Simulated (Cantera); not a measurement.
Charge: 1 mol HMDSO, 0.65 mol H2O, 70 mol N2.

Cantera equilibrium calculation (NASA polynomials, part measured and part estimated; ideal gas, pure solids and liquids). Candidate condensed phases: C, C6H6, C7H8, C8H18, H2O, Si, SiC, SiO2, Si2N2O, Si3N4; 151 gas species. The feed counts by its element totals alone. N2 is the only nitrogen source here; it is nearly inert below about 1500 K, so the nitride shown seldom forms there in practice. Mutual solubility and eutectic melting of coexisting phases are not modelled. Kinetics and transport are ignored.

**Question.** What condenses at these points (T in K, P in Pa): (1575, 36); (1375, 13); (1275, 13); (1225, 1900); (1125, 37000); (1325, 260); (1375, 36)?

**Answer.** 
| T (K) | P in Pa | condensed phases | Si condensed (%) |
|---|---|---|---|
| 1575 | 36 | C + SiC | 99.8 |
| 1375 | 13 | C + SiC | 99.9 |
| 1275 | 13 | C + SiC + Si2N2O | 100.0 |
| 1225 | 1900 | C + Si2N2O | 100.0 |
| 1125 | 37000 | C + SiO2 + Si2N2O | 100.0 |
| 1325 | 260 | C + Si2N2O | 100.0 |
| 1375 | 36 | C + SiC | 99.9 |
